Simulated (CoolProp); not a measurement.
A single-stage vapour-compression cycle with the fluid: evaporating at 290.15 K (dew point), condensing at 347.15 K (bubble point), superheat 2 K, subcooling 8 K, compressor efficiency 0.75, no pressure losses. The same conditions are run with several fluids, on thermodynamics alone (safety and materials aside).

Model: reference Helmholtz-energy equation of state of each fluid (isohexane: Lemmon 2006; R1336mzz(E): Akasaka 2023; 1-butene: Lemmon 2005; ammonia: Gao 2020; fluoroethane (R161): Wu 2012; R1234ze(E): Thol 2016), in CoolProp.

```csv
fluid,cooling COP,pressure ratio,discharge temperature (K),refrigerating effect (kJ/kg),volumetric capacity (kJ/m³)
isohexane,3.13,7.68,347.1,242,175
R1336mzz(E),2.81,5.67,347.1,88.0,___
1-butene,___,4.54,356.5,254,1460
ammonia,___,4.66,441.3,___,5800
fluoroethane (R161),2.86,3.94,376.9,238,4020
R1234ze(E),2.76,4.53,___,___,2110
```

Question: Some entries are withheld; supply them.

Answer: 
- R1336mzz(E), volumetric capacity (kJ/m³): 916
- 1-butene, cooling COP: 3.06
- ammonia, cooling COP: 3.07
- ammonia, refrigerating effect (kJ/kg): 960
- R1234ze(E), discharge temperature (K): 354.0
- R1234ze(E), refrigerating effect (kJ/kg): 104

The compression ends wet for: isohexane; R1336mzz(E).
